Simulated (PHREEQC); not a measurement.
Make-up at 25 °C: 1 mol MgCl2, 2.5 mol FeCl2 and 5.1 mol NaCl per kg of water. Closed to the air; pH follows from the charge balance.

All values are PHREEQC results (Pitzer model, pitzer.dat), not measurements.

Give the saturation index SI = log(IAP/K) of Halite (NaCl), Bischofite (MgCl2:6H2O), MgCl2_4H2O (MgCl2:4H2O), before anything precipitates. Which could form?

Halite +1.22; Bischofite -1.38; MgCl2_4H2O -3.02. Supersaturated: Halite. (pH 3.18.)

In brines, pH and single-ion activities rest on the MacInnes convention.
